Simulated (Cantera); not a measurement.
Standard-state values (1 bar) from the NASA 1993 polynomials, evaluated with Cantera. Values are per mole of reaction as written; species without (g) are pure solids or liquids, kept so even where they would boil at 1 bar.

6 NO₂(g) + 3 Cr₂O₃ ⇌ 6 CrN + 7 O₃(g)

```tsv
T (K)	ΔH° (kJ)	ΔS° (J/K)	ΔG° (kJ)	log10 K
300	3488.9	215.9	3424.2	-596.19
575	3493.0	224.8	3363.7	-305.56
675	3494.6	227.3	3341.1	-258.55
775	3495.8	229.1	3318.3	-223.65
875	(withheld)	(withheld)	(withheld)	(withheld)
975	(withheld)	(withheld)	(withheld)	(withheld)
1075	3499.0	232.5	3249.0	-157.87
1175	(withheld)	(withheld)	(withheld)	(withheld)
1275	(withheld)	(withheld)	(withheld)	(withheld)
1375	3500.1	233.4	3179.1	-120.77
```

Complete the blanks.


- 875, ΔH° (kJ): 3496.9
- 875, ΔS° (J/K): 230.4
- 875, ΔG° (kJ): 3295.3
- 875, log10 K: -196.72
- 975, ΔH° (kJ): 3498.1
- 975, ΔS° (J/K): 231.6
- 975, ΔG° (kJ): 3272.2
- 975, log10 K: -175.30
- 1175, ΔH° (kJ): 3499.4
- 1175, ΔS° (J/K): 232.9
- 1175, ΔG° (kJ): 3225.7
- 1175, log10 K: -143.40
- 1275, ΔH° (kJ): 3499.6
- 1275, ΔS° (J/K): 233.1
- 1275, ΔG° (kJ): 3202.4
- 1275, log10 K: -131.20
